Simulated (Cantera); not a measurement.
Source: NASA polynomial tables (part measured, part estimated), evaluated in Cantera. Values are per mole of reaction as written; species without (g) are pure solids or liquids, kept so even where they would boil at 1 bar.

**Question.** Between 700 and 1600 K, where is each reaction favourable under standard conditions?
- 6 NiS → S2(g) + 2 Ni3S2

**Answer.** 
- 6 NiS → S2(g) + 2 Ni3S2: ΔG° is 104 kJ at 700 K and -73 kJ at 1600 K; it changes sign between 1100 and 1200 K. ΔH° is 150 kJ and ΔS° 139 J/K at 1600 K.
